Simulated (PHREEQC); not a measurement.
# Leach liquor

Make-up at 25 °C: 0.01 mol/kgw H2SO4, 0.019 mol/kgw Al2(SO4)3 and 0.018 mol/kgw MnSO4. Closed to the air; pH follows from the charge balance.

Equilibrium calculation in PHREEQC: ion-association model, wateq4f.dat.

Question: Give the saturation index SI = log(IAP/K) of Boehmite (AlOOH), Gibbsite (Al(OH)3), before anything precipitates. Which could form?

Answer: Boehmite -5.51; Gibbsite -5.04. All of them are undersaturated. (pH 2.08.)
